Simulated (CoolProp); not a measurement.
The numbers come from the reference Helmholtz-energy equation of state, Akasaka 2012 in CoolProp.

Problem. Give the vapour pressure (bar), liquid density (kg/m³), vapour density (kg/m³), enthalpy of vaporisation (kJ/kg) of saturated CF3OCH3 (HFE-143m) at 252.7, 303.4, 320.4 K.

Solution. 
```
T (K)  p (bar)  liquid density (kg/m³)  vapour density (kg/m³)  enthalpy of vaporisation (kJ/kg)
-----  -------  ----------------------  ----------------------  --------------------------------
252.7     1.16                    1230                    5.84                               212
303.4     6.68                    1070                    32.0                               173
320.4     10.5                    1010                    51.3                               156
```
